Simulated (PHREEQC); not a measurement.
PHREEQC input (Pitzer model, pitzer.dat):

```
SOLUTION 1
  temp 25
  units mol/kgw
  pH 7 charge
  Na 7.803
  B 0.006
  Cl 1.3
  Li 1.3
END
```

Output (species under 1e-08 mol/kgw left out):

```
Initial solution 1.

-----------------------------Solution composition------------------------------

	Elements           Molality       Moles

	B                 6.000e-03   6.000e-03
	Cl                1.300e+00   1.300e+00
	Li                1.300e+00   1.300e+00
	Na                7.803e+00   7.803e+00

----------------------------Description of solution----------------------------

                                       pH  =  15.352      Charge balance
                                       pe  =   4.000
    Specific Conductance (µS/cm,  25°C)  = 510488
                        Density (g/cm³)  =   1.23007
                               Volume (L)  =   1.11180
                        Activity of water  =   0.585
                 Ionic strength (mol/kgw)  =   9.103e+00
                       Mass of water (kg)  =   1.000e+00
                 Total alkalinity (eq/kg)  =   7.803e+00
                       Temperature (°C)  =  25.00
                  Electrical balance (eq)  =  -7.765e-08
 Percent error, 100*(Cat-|An|)/(Cat+|An|)  =  -0.00
                               Iterations  =  25
                         Gamma iterations  =   7
                      Osmotic coefficient  =   1.63672
                         Density of water  =   0.99704
                                  Total H  = 1.188334e+02
                                  Total O  = 6.332722e+01

----------------------------Distribution of species----------------------------

                                                    MacInnes  MacInnes
                                MacInnes       Log       Log       Log    mole V
   Species          Molality    Activity  Molality  Activity     Gamma  cm³/mol

   OH-             7.797e+00   1.330e+01     0.892     1.124     0.232      8.63
   H2O             5.551e+01   5.846e-01     1.744    -0.233     0.000     18.07
B             6.000e-03
   B(OH)4-         6.000e-03   1.749e-03    -2.222    -2.757    -0.535     (0)
Cl            1.300e+00
   Cl-             1.300e+00   9.020e-01     0.114    -0.045    -0.159     20.49
Li            1.300e+00
   Li+             1.300e+00   8.596e-01     0.114    -0.066    -0.180      0.23
Na            7.803e+00
   Na+             7.803e+00   1.780e+01     0.892     1.250     0.358      1.87

------------------------------Saturation indices-------------------------------

  Phase               SI** log IAP   log K(298 K,   1 atm)

  Borax           -14.97     -2.51   12.46  Na2(B4O5(OH)4):8H2O
  Boric_acid,s     -8.61     -8.64   -0.03  B(OH)3
  H2O(g)           -1.74     -0.23    1.50  H2O
  Halite           -0.38      1.21    1.58  NaCl
  NaB5O8:5H2O     -32.01    -26.12    5.89  NaB5O8:5H2O
  NaBO2:4H2O       -2.30      7.27    9.57  NaBO2:4H2O

**For a gas, SI = log10(fugacity). Fugacity = pressure * phi / 1 atm.
  For ideal gases, phi = 1.
```

No solid was allowed to form. In brines, pH and single-ion activities rest on the MacInnes convention. Rows of some solids may be left out of the saturation table. The pe isn't typed and stays at its default of 4, so the indices of metals, sulfur and redox gases mean little.
